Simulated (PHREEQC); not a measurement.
PHREEQC input (ion-association model, wateq4f.dat):

```
SOLUTION 1
  temp 5
  units mol/kgw
  pH 7 charge
  Cl 0.188
  Ca 0.094
  N(5) 0.00045
  Fe(3) 0.00015
END
```

Output:

```
Initial solution 1.

-----------------------------Solution composition------------------------------

	Elements           Molality       Moles

	Ca                9.400e-02   9.400e-02
	Cl                1.880e-01   1.880e-01
	Fe(3)             1.500e-04   1.500e-04
	N(5)              4.500e-04   4.500e-04

----------------------------Description of solution----------------------------

                                       pH  =   3.903      Charge balance
                                       pe  =   4.000
                        Activity of water  =   0.995
                 Ionic strength (mol/kgw)  =   2.826e-01
                       Mass of water (kg)  =   1.000e+00
                 Total alkalinity (eq/kg)  =  -3.000e-04
                       Temperature (°C)  =   5.00
                  Electrical balance (eq)  =   4.740e-19
 Percent error, 100*(Cat-|An|)/(Cat+|An|)  =   0.00
                               Iterations  =   9
                                  Total H  = 1.110128e+02
                                  Total O  = 5.550773e+01

----------------------------Distribution of species----------------------------

                                               Log       Log       Log    mole V
   Species          Molality    Activity  Molality  Activity     Gamma  cm³/mol

   H+              1.583e-04   1.250e-04    -3.800    -3.903    -0.103      0.00
   OH-             2.151e-11   1.475e-11   -10.667   -10.831    -0.164     (0)
   H2O             5.551e+01   9.952e-01     1.744    -0.002     0.000     18.02
Ca            9.400e-02
   Ca+2            9.400e-02   2.859e-02    -1.027    -1.544    -0.517     (0)
   CaOH+           5.085e-11   3.779e-11   -10.294   -10.423    -0.129     (0)
Cl            1.880e-01
   Cl-             1.880e-01   1.302e-01    -0.726    -0.885    -0.159     (0)
   FeCl+2          1.052e-05   2.875e-06    -4.978    -5.541    -0.564     (0)
   FeCl2+          4.448e-06   3.300e-06    -5.352    -5.482    -0.130     (0)
   FeCl3           4.027e-08   4.297e-08    -7.395    -7.367     0.028     (0)
Fe(3)         1.500e-04
   FeOH+2          7.686e-05   2.100e-05    -4.114    -4.678    -0.564     (0)
   Fe(OH)2+        3.358e-05   2.456e-05    -4.474    -4.610    -0.136     (0)
   Fe+3            1.213e-05   1.442e-06    -4.916    -5.841    -0.925     (0)
   FeCl+2          1.052e-05   2.875e-06    -4.978    -5.541    -0.564     (0)
   FeCl2+          4.448e-06   3.300e-06    -5.352    -5.482    -0.130     (0)
   Fe2(OH)2+4      3.415e-06   2.878e-08    -5.467    -7.541    -2.074     (0)
   Fe3(OH)4+5      1.860e-06   1.067e-09    -5.731    -8.972    -3.241     (0)
   FeCl3           4.027e-08   4.297e-08    -7.395    -7.367     0.028     (0)
   Fe(OH)3         9.274e-09   9.898e-09    -8.033    -8.004     0.028     (0)
   Fe(OH)4-        4.153e-14   3.037e-14   -13.382   -13.518    -0.136     (0)
H(0)          2.564e-19
   H2              1.282e-19   1.368e-19   -18.892   -18.864     0.028     (0)
N(5)          4.500e-04
   NO3-            4.500e-04   3.022e-04    -3.347    -3.520    -0.173     (0)
O(0)          0.000e+00
   O2              0.000e+00   0.000e+00   -61.603   -61.575     0.028     (0)

------------------------------Saturation indices-------------------------------

  Phase               SI** log IAP   log K(278 K,   1 atm)

  Fe(OH)2.7Cl.3     7.47      4.43   -3.04  Fe(OH)2.7Cl0.3
  Fe(OH)3(a)        0.97      5.86    4.89  Fe(OH)3
  Goethite          6.10      5.86   -0.24  FeOOH
  H2(g)           -15.81    -18.86   -3.06  H2
  H2O(g)           -2.07     -0.00    2.06  H2O
  Hematite         14.11     11.73   -2.38  Fe2O3
  Maghemite         5.35     11.73    6.39  Fe2O3
  O2(g)           -58.86    -61.58   -2.71  O2
  Portlandite     -18.18      6.26   24.43  Ca(OH)2

**For a gas, SI = log10(fugacity). Fugacity = pressure * phi / 1 atm.
  For ideal gases, phi = 1.
```

No solid was allowed to form. Saturation is exceeded, for instance for Hematite (slow to form), Goethite (slow to form); the values hold only as long as no solid forms. Away from 25 °C the constants follow the database's enthalpies or fits; those with neither stay at their 25 °C values. Rows of some solids may be left out of the saturation table. The pe isn't typed and stays at its default of 4, so the indices of metals, sulfur and redox gases mean little. Solids whose constants lack an enthalpy keep their 25 °C log K in the table.
